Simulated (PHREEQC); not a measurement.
2.8 mol of Pyrite (FeS2) reacts with 1 kg of water holding 0.0051 mol/kgw Na2CO3 and 0.00019 mol/kgw Na2SO4 at 25 °C by the database's rate law, with log area 0.2 (m² per mol), exponents 0.67, 0.5 (O2) and -0.11 (H+). Oxygen alone is held at its pressure in air (log pO2 = -0.68). The system is closed to CO2. Precipitation was switched off in this run.

All values are PHREEQC results (ion-association model, phreeqc.dat), not measurements.

```tsv
time (s)	pH	dissolved Fe (mol/kgw)	dissolved S (mol/kgw)
900	10.84	6.50e-6	0.000203
1430	10.84	1.03e-5	0.000211
2260	10.83	1.63e-5	0.000223
3580	10.82	2.58e-5	0.000242
5680	10.79	4.08e-5	0.000271
9000	10.76	6.43e-5	___
14300	10.70	___	0.000393
22600	10.62	0.000159	0.000507
35800	10.48	0.000247	0.000684
56800	10.28	0.000382	0.000953
90000	9.99	0.000582	___
143000	9.48	0.000872	0.00193
226000	8.24	0.00124	___
358000	7.04	0.00165	0.00348
568000	6.48	___	0.00455
900000	5.82	0.00291	0.00601
```

### Question
Fill in the missing entries.

### Answer

- 9000, dissolved S (mol/kgw): 0.000319
- 14300, dissolved Fe (mol/kgw): 0.000101
- 90000, dissolved S (mol/kgw): 0.00135
- 226000, dissolved S (mol/kgw): 0.00267
- 568000, dissolved Fe (mol/kgw): 0.00218

Along this series the solution becomes supersaturated in solids that the run did not let form, among them Goethite.
